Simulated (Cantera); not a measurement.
Cantera with NASA thermochemical tables; ideal gases at 1 bar, condensed phases pure. Values are per mole of reaction as written; species without (g) are pure solids or liquids, kept so even where they would boil at 1 bar.

**Question.** Between 300 and 573 K, where is each reaction favourable under standard conditions?
- Ni3S2 + 2 H2S(g) ⇌ Ni3S4 + 2 H2(g)
- 9 NiS + 3 H2S(g) + N2(g) ⇌ 3 Ni3S4 + 2 NH3(g)

**Answer.** 
- Ni3S2 + 2 H2S(g) ⇌ Ni3S4 + 2 H2(g): ΔG° is -15 kJ at 300 K and 8 kJ at 573 K; it changes sign between 423 and 473 K. ΔH° is -32 kJ and ΔS° -71 J/K at 573 K.
- 9 NiS + 3 H2S(g) + N2(g) ⇌ 3 Ni3S4 + 2 NH3(g): ΔG° is -41 kJ at 300 K and 50 kJ at 573 K; it changes sign between 300 and 423 K. ΔH° is -134 kJ and ΔS° -321 J/K at 573 K.
